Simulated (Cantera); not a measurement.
Source: NASA polynomial tables (part measured, part estimated), evaluated in Cantera. Values are per mole of reaction as written; species without (g) are pure solids or liquids, kept so even where they would boil at 1 bar. NbO: taken at fixed stoichiometry.

NO2(g) + 2 Nb = 2 NbO + N(g)

```json
[
 {"T (K)": "300", "ΔH° (kJ)": "-400.8", "ΔS° (J/K)": "-67.6", "ΔG° (kJ)": "-380.5", "log10 K": "66.25"},
 {"T (K)": "1723", "ΔH° (kJ)": "…", "ΔS° (J/K)": "…", "ΔG° (kJ)": "…", "log10 K": "…"},
 {"T (K)": "1773", "ΔH° (kJ)": "-377.2", "ΔS° (J/K)": "-38.9", "ΔG° (kJ)": "-308.3", "log10 K": "9.08"},
 {"T (K)": "1823", "ΔH° (kJ)": "-376.3", "ΔS° (J/K)": "-38.4", "ΔG° (kJ)": "-306.3", "log10 K": "8.78"},
 {"T (K)": "1873", "ΔH° (kJ)": "-375.5", "ΔS° (J/K)": "-37.9", "ΔG° (kJ)": "-304.4", "log10 K": "8.49"},
 {"T (K)": "1923", "ΔH° (kJ)": "…", "ΔS° (J/K)": "…", "ΔG° (kJ)": "…", "log10 K": "…"}
]
```

### Question
Some entries are withheld; supply them.

### Answer

- 1723, ΔH° (kJ): -378.0
- 1723, ΔS° (J/K): -39.4
- 1723, ΔG° (kJ): -310.2
- 1723, log10 K: 9.40
- 1923, ΔH° (kJ): -374.6
- 1923, ΔS° (J/K): -37.5
- 1923, ΔG° (kJ): -302.5
- 1923, log10 K: 8.22
